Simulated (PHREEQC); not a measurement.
PHREEQC input (ion-association model, phreeqc.dat):

```
SOLUTION 1
  temp 20
  units mmol/kgw
  pH 7 charge
  Cl 0.194
  Ca 0.079
END
```

Output (species under 1e-08 mol/kgw left out):

```
Initial solution 1.

-----------------------------Solution composition------------------------------

	Elements           Molality       Moles

	Ca                7.900e-05   7.900e-05
	Cl                1.940e-04   1.940e-04

----------------------------Description of solution----------------------------

                                       pH  =   4.452      Charge balance
                                       pe  =   4.000
    Specific Conductance (µS/cm,  20°C)  = 32
                        Density (g/cm³)  =   0.99821
                               Volume (L)  =   1.00180
                        Activity of water  =   1.000
                 Ionic strength (mol/kgw)  =   2.730e-04
                       Mass of water (kg)  =   1.000e+00
                 Total alkalinity (eq/kg)  =  -3.600e-05
                       Temperature (°C)  =  20.00
                  Electrical balance (eq)  =   1.705e-14
 Percent error, 100*(Cat-|An|)/(Cat+|An|)  =   0.00
                               Iterations  =   7
                                  Total H  = 1.110125e+02
                                  Total O  = 5.550622e+01

----------------------------Distribution of species----------------------------

                                               Log       Log       Log    mole V
   Species          Molality    Activity  Molality  Activity     Gamma  cm³/mol

   H+              3.600e-05   3.535e-05    -4.444    -4.452    -0.008      0.00
   H2O             5.551e+01   1.000e+00     1.744    -0.000     0.000     18.05
Ca            7.900e-05
   Ca+2            7.900e-05   7.330e-05    -4.102    -4.135    -0.032    -18.25
Cl            1.940e-04
   Cl-             1.940e-04   1.904e-04    -3.712    -3.720    -0.008     17.89

------------------------------Saturation indices-------------------------------

  Phase               SI** log IAP   log K(293 K,   1 atm)

  H2(g)           -16.94    -20.03   -3.09  H2
  H2O(g)           -1.63     -0.00    1.63  H2O
  O2(g)           -51.10    -53.96   -2.85  O2

**For a gas, SI = log10(fugacity). Fugacity = pressure * phi / 1 atm.
  For ideal gases, phi = 1.
```

No solid was allowed to form. Rows of some solids may be left out of the saturation table. The pe isn't typed and stays at its default of 4, so the indices of metals, sulfur and redox gases mean little.
